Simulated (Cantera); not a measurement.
A freely propagating, adiabatic, planar premixed flame of 4.22 % C₂H₆, 20.1 % O₂, 75.7 % N₂, equivalence ratio 0.73, unburnt at 398 K and 1.01 bar; mixture-averaged transport, grid criteria slope 0.08 and curve 0.16, no radiation.

Detailed kinetics in Cantera: GRI-Mech 3.0 (53 species, 325 reactions). Burning velocities carry a grid error of a few per cent, more on coarse grids.

Q: Predict: laminar burning velocity; thermal thickness; peak x(H₂O₂); peak x(H₂); peak x(C₂H₄).

A: 
* **laminar burning velocity**: 44.7 cm/s
* **thermal thickness**: 0.432 mm
* **peak x(H₂O₂)**: 0.000154
* **peak x(H₂)**: 0.00839
* **peak x(C₂H₄)**: 0.00399
